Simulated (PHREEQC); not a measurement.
Predominance of Ca at 40 °C: total Ca 0.002 mol/kgw, in an inert sodium salt; pH is set by adding NaOH or an inert acid, and the ionic strength runs from 0.013 to 0.77 mol/kgw over the map. No CO2 enters from the air. The second axis is log10 of total F in mol/kgw; Ca is present as Ca, under 0.21 atm of O2. Only these solids could form: Fluorite, Portlandite.  Each point names the form that holds most of the Ca.

Computed with PHREEQC (ion-association model, wateq4f.dat).

```
log total F | pH from 4 to 13 in steps of 0.75
    -1 | 2 2 2 2 2 2 2 2 2 2 2 2 2
 -1.42 | 2 2 2 2 2 2 2 2 2 2 2 2 2
 -1.83 | 2 2 2 2 2 2 2 2 2 2 2 2 2
 -2.25 | 2 2 2 2 2 2 2 2 2 2 2 2 2
 -2.67 | 1 1 1 1 1 1 1 1 1 1 1 1 3
 -3.08 | 1 1 1 1 1 1 1 1 1 1 1 1 3
  -3.5 | 1 1 1 1 1 1 1 1 1 1 1 1 3
 -3.92 | 1 1 1 1 1 1 1 1 1 1 1 1 3
 -4.33 | 1 1 1 1 1 1 1 1 1 1 1 1 3
 -4.75 | 1 1 1 1 1 1 1 1 1 1 1 1 3
 -5.17 | 1 1 1 1 1 1 1 1 1 1 1 1 3
 -5.58 | 1 1 1 1 1 1 1 1 1 1 1 1 3
    -6 | 1 1 1 1 1 1 1 1 1 1 1 1 3
```

Key: 1 = Ca+2, 2 = Fluorite (solid), 3 = Portlandite (solid).

Phases and species missing from the database can't appear, and slow reactions may keep a real system off this map. Constants without temperature data keep their 25 °C values here.
